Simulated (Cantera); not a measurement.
Input (Python, Cantera) and output of one run.

```python
import numpy as np
import cantera as ct

gas_names = """
    O2 SO2
""".split()
cond_names = """
    Fe(d) FeO(L) FeS(L) Fe2O3(s) Fe3O4(s)
""".split()


# ... load() reads the species with a 1 bar reference pressure and builds the phases ...
species = {s.name: s for s in load("nasa_gas.yaml", gas_names) + load("nasa_condensed.yaml", cond_names)}
T = 1725
g = {n: (s.thermo.h(T) - T * s.thermo.s(T)) / (ct.gas_constant * T * np.log(10)) for n, s in species.items()}
valid = cond_names  # the entries whose range holds T


def stable(la, lb):
    # potentials (over RT ln 10) of the two non-metals from log10 p(O2) and log10 p(SO2) in bar
    mu = {}
    mu["O"] = (g["O2"] + la) / 2
    mu["S"] = (g["SO2"] + lb - 2 * mu["O"]) / 1
    cost = {}
    for n in valid:
        c = species[n].composition
        cost[n] = (g[n] - sum(c.get(e, 0) * m for e, m in mu.items())) / c["Fe"]
    return min(cost, key=cost.get)


results = []
for lb in [0, -1, -2, -3, -4, -5, -6, -7, -8, -9]:
    row = [stable(la, lb) for la in [-10, -9.3, -8.7, -8, -7.3, -6.7, -6, -5.3, -4.7, -4, -3.3, -2.7, -2, -1.3, -0.7, 0]]
    results.append(row)
    print(f"{lb:6.1f}  " + " ".join(f"{valid.index(n):x}" for n in row))
print("key: " + ", ".join(f"{i:x} {n}" for i, n in enumerate(valid)))
```

It prints:

```
   0.0  2 2 2 2 2 1 1 1 4 4 4 4 4 4 4 3
  -1.0  2 2 2 2 1 1 1 1 4 4 4 4 4 4 4 3
  -2.0  2 2 2 1 1 1 1 1 4 4 4 4 4 4 4 3
  -3.0  2 2 1 1 1 1 1 1 4 4 4 4 4 4 4 3
  -4.0  2 1 1 1 1 1 1 1 4 4 4 4 4 4 4 3
  -5.0  0 1 1 1 1 1 1 1 4 4 4 4 4 4 4 3
  -6.0  0 1 1 1 1 1 1 1 4 4 4 4 4 4 4 3
  -7.0  0 1 1 1 1 1 1 1 4 4 4 4 4 4 4 3
  -8.0  0 1 1 1 1 1 1 1 4 4 4 4 4 4 4 3
  -9.0  0 1 1 1 1 1 1 1 4 4 4 4 4 4 4 3
key: 0 Fe(d), 1 FeO(L), 2 FeS(L), 3 Fe2O3(s), 4 Fe3O4(s)
```

Source: NASA polynomial tables (part measured, part estimated), evaluated in Cantera. FeO, FeS: taken at fixed stoichiometry. Part of the grid cannot be reached: there another gas would pass 10 bar, or a non-metal would condense.
